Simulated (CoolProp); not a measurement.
A single-stage vapour-compression cycle with R1234ze(E): evaporating at 243.15 K (dew point), condensing at 301.15 K (bubble point), superheat 10 K, subcooling 8 K, compressor efficiency 0.65, no pressure losses. Each further row changes one setting.

Values from CoolProp's reference Helmholtz-energy equation of state, Thol 2016.

```
case                              cooling COP  pressure ratio  discharge temperature (K)  refrigerating effect (kJ/kg)  volumetric capacity (kJ/m³)
--------------------------------  -----------  --------------  -------------------------  ----------------------------  ---------------------------
as stated                                2.23            8.93                      334.9                           144                          490
evaporating temperature 248.15 K         2.55             [?]                        [?]                           [?]                          627
condensing temperature 296.15 K          2.51            7.68                      329.0                           151                          513
subcooling 13 K                          2.33            8.93                      334.9                           151                          513
superheat 20 K                           2.25            8.93                      346.1                           152                          496
compressor efficiency 0.55               1.88            8.93                        [?]                           144                          490
```

### Question
Some entries are withheld; supply them.

### Answer

- evaporating temperature 248.15 K, pressure ratio: 7.05
- evaporating temperature 248.15 K, discharge temperature (K): 331.8
- evaporating temperature 248.15 K, refrigerating effect (kJ/kg): 148
- compressor efficiency 0.55, discharge temperature (K): 346.7
